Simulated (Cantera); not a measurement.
Cantera run, input and output.

```python
import numpy as np
import cantera as ct

gas = ct.Solution("gri30.yaml")
gas.TP = 300, 53000
flame = ct.CounterflowDiffusionFlame(gas, width=0.02)
flame.fuel_inlet.X, flame.fuel_inlet.T = {'C2H6': 1, 'N2': 1.7}, 350
flame.oxidizer_inlet.X, flame.oxidizer_inlet.T = {'O2': 0.23, 'N2': 0.77}, 700
flame.set_refine_criteria(ratio=3, slope=0.12, curve=0.24, prune=0.03)
show = ['OH', 'H', 'NO', 'CO', 'C2H2']

rows = []
print(f"{'mdot':>8s}{'a_max':>10s}{'a_mean':>10s}{'Tmax/K':>9s}" + "".join(f"{s:>11s}" for s in show) + "   (peak mole fractions)")
for i, mdot in enumerate([0.13, 0.17, 0.23, 0.3, 0.39, 0.52, 0.68, 0.89]):  # kg/m2/s on the oxidiser side
    flame.oxidizer_inlet.mdot, flame.fuel_inlet.mdot = mdot, 1.3 * mdot
    flame.solve(loglevel=0, auto=(i == 0))
    if flame.T.max() < max(350, 700) + 100:
        print(f"{mdot:8.3g}  no burning solution found from the previous one")
        break
    dT = np.abs(np.gradient(flame.T, flame.grid))
    rows.append([flame.strain_rate("max"), flame.strain_rate("mean"), flame.T.max(),
                 *(flame.X[gas.species_index(s)].max() for s in show), max(dT[0], dT[-1]) / dT.max()])
    print(f"{mdot:8.3g}{rows[-1][0]:10.1f}{rows[-1][1]:10.1f}{rows[-1][2]:9.1f}" + "".join(f"{x:11.3e}" for x in rows[-1][3:-1]))
```

Result:

```
    mdot     a_max    a_mean   Tmax/K         OH          H         NO         CO       C2H2   (peak mole fractions)
    0.13     202.8      40.8   2041.9  8.888e-03  6.342e-03  2.690e-04  6.639e-02  2.904e-02
    0.17     257.2      53.3   2024.8  8.742e-03  6.571e-03  2.510e-04  6.579e-02  2.787e-02
    0.23     337.1      72.2   2006.4  8.555e-03  6.803e-03  2.296e-04  6.518e-02  2.645e-02
     0.3     428.6      94.1   1992.4  8.414e-03  7.001e-03  2.106e-04  6.489e-02  2.526e-02
    0.39     544.0     122.4   1978.6  8.261e-03  7.171e-03  1.902e-04  6.474e-02  2.394e-02
    0.52     707.1     163.2   1960.1  8.005e-03  7.287e-03  1.649e-04  6.465e-02  2.222e-02
    0.68     903.7     213.4   1942.0  7.728e-03  7.337e-03  1.402e-04  6.480e-02  2.045e-02
    0.89    1155.5     279.3   1922.1  7.401e-03  7.315e-03  1.146e-04  6.530e-02  1.848e-02
```

Computed with Cantera and GRI-Mech 3.0 (53 species, 325 reactions). GRI-Mech 3.0 has no aromatics or soot, which form on the fuel side of real flames. The maximum strain rate includes the flame's own expansion and is several times the mean.
